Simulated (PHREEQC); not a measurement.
PHREEQC input (ion-association model, phreeqc.dat):

```
SOLUTION 1
  temp 25
  units mmol/kgw
  pH 7 charge
  Cl 28
  S(6) 0.32
  Cu(2) 0.23
  Fe(3) 0.06
END
```

Output (species under 1e-12 mol/kgw left out):

```
Initial solution 1.

-----------------------------Solution composition------------------------------

	Elements           Molality       Moles

	Cl                2.800e-02   2.800e-02
	Cu(2)             2.300e-04   2.300e-04
	Fe(3)             6.000e-05   6.000e-05
	S(6)              3.200e-04   3.200e-04

----------------------------Description of solution----------------------------

                                       pH  =   1.613      Charge balance
                                       pe  =   4.000
    Specific Conductance (µS/cm,  25°C)  = 10655
                        Density (g/cm³)  =   0.99760
                               Volume (L)  =   1.00348
                        Activity of water  =   0.999
                 Ionic strength (mol/kgw)  =   2.887e-02
                       Mass of water (kg)  =   1.000e+00
                 Total alkalinity (eq/kg)  =  -2.812e-02
                       Temperature (°C)  =  25.00
                  Electrical balance (eq)  =   4.467e-17
 Percent error, 100*(Cat-|An|)/(Cat+|An|)  =   0.00
                               Iterations  =  14
                                  Total H  = 1.110404e+02
                                  Total O  = 5.550750e+01

----------------------------Distribution of species----------------------------

                                               Log       Log       Log    mole V
   Species          Molality    Activity  Molality  Activity     Gamma  cm³/mol

   H+              2.782e-02   2.436e-02    -1.556    -1.613    -0.058      0.00
   H2O             5.551e+01   9.990e-01     1.744    -0.000     0.000     18.07
Cl            2.800e-02
   Cl-             2.798e-02   2.373e-02    -1.553    -1.625    -0.072     18.20
   FeCl+2          1.300e-05   6.964e-06    -4.886    -5.157    -0.271     (0)
   CuCl+           9.063e-06   7.699e-06    -5.043    -5.114    -0.071      0.77
   FeCl2+          8.626e-07   7.380e-07    -6.064    -6.132    -0.068     (0)
   CuCl2           9.744e-08   9.809e-08    -7.011    -7.008     0.003     31.02
   FeCl3           1.739e-09   1.751e-09    -8.760    -8.757     0.003     (0)
   CuCl3-          9.721e-12   8.258e-12   -11.012   -11.083    -0.071     (0)
Cu(2)         2.300e-04
   Cu+2            2.192e-04   1.206e-04    -3.659    -3.919    -0.260    -26.23
   CuCl+           9.063e-06   7.699e-06    -5.043    -5.114    -0.071      0.77
   CuSO4           1.625e-06   1.636e-06    -5.789    -5.786     0.003     13.09
   CuCl2           9.744e-08   9.809e-08    -7.011    -7.008     0.003     31.02
   CuOH+           5.821e-11   4.944e-11   -10.235   -10.306    -0.071     (0)
   CuCl3-          9.721e-12   8.258e-12   -11.012   -11.083    -0.071     (0)
Fe(3)         6.000e-05
   Fe+3            3.212e-05   9.719e-06    -4.493    -5.012    -0.519     (0)
   FeCl+2          1.300e-05   6.964e-06    -4.886    -5.157    -0.271     (0)
   FeSO4+          8.280e-06   7.084e-06    -5.082    -5.150    -0.068     (0)
   FeOH+2          4.804e-06   2.574e-06    -5.318    -5.589    -0.271     (0)
   FeHSO4+2        8.776e-07   4.621e-07    -6.057    -6.335    -0.279     (0)
   FeCl2+          8.626e-07   7.380e-07    -6.064    -6.132    -0.068     (0)
   Fe(OH)2+        4.074e-08   3.495e-08    -7.390    -7.457    -0.067     (0)
   Fe(SO4)2-       1.209e-08   1.030e-08    -7.917    -7.987    -0.070     (0)
   Fe2(OH)2+4      2.321e-09   1.783e-10    -8.634    -9.749    -1.114     (0)
   FeCl3           1.739e-09   1.751e-09    -8.760    -8.757     0.003     (0)
S(6)          3.200e-04
   HSO4-           1.848e-04   1.574e-04    -3.733    -3.803    -0.070     40.40
   SO4-2           1.244e-04   6.647e-05    -3.905    -4.177    -0.272     15.03
   FeSO4+          8.280e-06   7.084e-06    -5.082    -5.150    -0.068     (0)
   CuSO4           1.625e-06   1.636e-06    -5.789    -5.786     0.003     13.09
   FeHSO4+2        8.776e-07   4.621e-07    -6.057    -6.335    -0.279     (0)
   Fe(SO4)2-       1.209e-08   1.030e-08    -7.917    -7.987    -0.070     (0)

------------------------------Saturation indices-------------------------------

  Phase               SI** log IAP   log K(298 K,   1 atm)

  Fe(OH)3(a)       -5.06     -0.17    4.89  Fe(OH)3
  Goethite          0.83     -0.17   -1.00  FeOOH
  H2(g)           -11.28    -14.38   -3.10  H2
  H2O(g)           -1.50     -0.00    1.50  H2O
  Hematite          3.66     -0.35   -4.01  Fe2O3
  O2(g)           -60.74    -63.63   -2.89  O2

**For a gas, SI = log10(fugacity). Fugacity = pressure * phi / 1 atm.
  For ideal gases, phi = 1.
```

This is a speciation only: nothing precipitates in the calculation. The solution is supersaturated, for example in Hematite (slow to form), Goethite (slow to form), so a real one may precipitate; this is no full list. Complexes and solids missing from the database can't appear. Rows of some solids may be left out of the saturation table. The pe isn't typed and stays at its default of 4, so the indices of metals, sulfur and redox gases mean little.
